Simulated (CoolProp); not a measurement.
The fluid at 293.15 K and 0.514 MPa flows at 1 m/s in a round tube of 6 mm bore and 15 µm roughness, fully developed (64/Re and Nu = 3.66 if laminar; Colebrook and Gnielinski if turbulent). The same conditions are run with several fluids, on thermodynamics alone (safety and materials aside).

Computed with CoolProp (reference Helmholtz-energy equation of state of each fluid (C3F8 (R218): Lemmon 2006; ethane: Bücker 2006; CHF3 (R23): Penoncello 2003; R13: Platzer 1990; sulfur hexafluoride: Guder 2009)). The equations of Platzer and Polt are older, rougher fits.

```tsv
fluid	Reynolds number	Darcy friction factor	pressure drop (Pa/m)	heat-transfer coefficient (W/(m² K))	mass flow (kg/h)
C3F8 (R218)	22900	0.0301	114	?	4.64
ethane	?	0.0417	23.0	?	0.673
CHF3 (R23)	?	0.0380	?	53.4	?
R13	9820	0.0346	66.9	69.2	2.36
sulfur hexafluoride	?	0.0328	89.9	95.7	3.35
```

Some entries are withheld; supply them.


- C3F8 (R218), heat-transfer coefficient (W/(m² K)): 154
- ethane, Reynolds number: 4270
- ethane, heat-transfer coefficient (W/(m² K)): 54.1
- CHF3 (R23), Reynolds number: 6300
- CHF3 (R23), pressure drop (Pa/m): 48.8
- CHF3 (R23), mass flow (kg/h): 1.57
- sulfur hexafluoride, Reynolds number: 13100

Transport values come from each fluid's own correlations; those of C3F8 (R218), R13 are estimates that may be off by 10 % or more.
